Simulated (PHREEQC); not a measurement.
Part of a PHREEQC output (ion-association model, phreeqc.dat) (species under 1e-09 mol/kgw left out):

```
Initial solution 1.

-----------------------------Solution composition------------------------------

	Elements           Molality       Moles

	Cl                3.600e-02   3.600e-02
	Cu(2)             3.300e-03   3.300e-03
	K                 3.600e-02   3.600e-02
	N(5)              1.100e-03   1.100e-03
	S(6)              3.300e-03   3.300e-03

----------------------------Description of solution----------------------------

                                       pH  =   3.076      Charge balance
                                       pe  =   4.000
    Specific Conductance (µS/cm,  25°C)  = 5609
                        Density (g/cm³)  =   0.99932
                               Volume (L)  =   1.00396
                        Activity of water  =   0.999
                 Ionic strength (mol/kgw)  =   4.787e-02
                       Mass of water (kg)  =   1.000e+00
                 Total alkalinity (eq/kg)  =  -1.100e-03
                       Temperature (°C)  =  25.00
                  Electrical balance (eq)  =   1.585e-10
 Percent error, 100*(Cat-|An|)/(Cat+|An|)  =   0.00
                               Iterations  =   7
                                  Total H  = 1.110135e+02
                                  Total O  = 5.552272e+01

----------------------------Distribution of species----------------------------

                                               Log       Log       Log    mole V
   Species          Molality    Activity  Molality  Activity     Gamma  cm³/mol

   H+              9.817e-04   8.398e-04    -3.008    -3.076    -0.068      0.00
   H2O             5.551e+01   9.986e-01     1.744    -0.001     0.000     18.07
Cl            3.600e-02
   Cl-             3.586e-02   2.931e-02    -1.445    -1.533    -0.088     18.25
   CuCl+           1.330e-04   1.089e-04    -3.876    -3.963    -0.087      0.83
   CuCl2           1.696e-06   1.715e-06    -5.771    -5.766     0.005     31.02
Cu(2)         3.300e-03
   Cu+2            2.832e-03   1.381e-03    -2.548    -2.860    -0.312    -26.13
   CuSO4           3.330e-04   3.367e-04    -3.478    -3.473     0.005     13.09
   CuCl+           1.330e-04   1.089e-04    -3.876    -3.963    -0.087      0.83
   CuCl2           1.696e-06   1.715e-06    -5.771    -5.766     0.005     31.02
   CuOH+           2.005e-08   1.642e-08    -7.698    -7.785    -0.087     (0)
K             3.600e-02
   K+              3.571e-02   2.913e-02    -1.447    -1.536    -0.088      9.16
   KSO4-           2.941e-04   2.444e-04    -3.532    -3.612    -0.080     34.28
N(5)          1.100e-03
   NO3-            1.100e-03   8.904e-04    -2.959    -3.050    -0.092     29.67
S(6)          3.300e-03
   SO4-2           2.555e-03   1.194e-03    -2.593    -2.923    -0.330     15.22
   CuSO4           3.330e-04   3.367e-04    -3.478    -3.473     0.005     13.09
   KSO4-           2.941e-04   2.444e-04    -3.532    -3.612    -0.080     34.28
   HSO4-           1.184e-04   9.750e-05    -3.927    -4.011    -0.084     40.45

------------------------------Saturation indices-------------------------------

  Phase               SI** log IAP   log K(298 K,   1 atm)

  H2(g)           -14.20    -17.30   -3.10  H2
  H2O(g)           -1.50     -0.00    1.50  H2O
  O2(g)           -54.89    -57.78   -2.89  O2
  Sylvite          -3.97     -3.07    0.90  KCl

**For a gas, SI = log10(fugacity). Fugacity = pressure * phi / 1 atm.
  For ideal gases, phi = 1.
```

Task: What share of the Cu does its main species hold, and what mean charge does dissolved Cu carry?

Result: Cu+2 holds 86 % of the Cu; over all its species the charge per Cu is 1.76.

Precipitation was switched off in this run. Rows of some solids may be left out of the saturation table. The pe isn't typed and stays at its default of 4, so the indices of metals, sulfur and redox gases mean little.
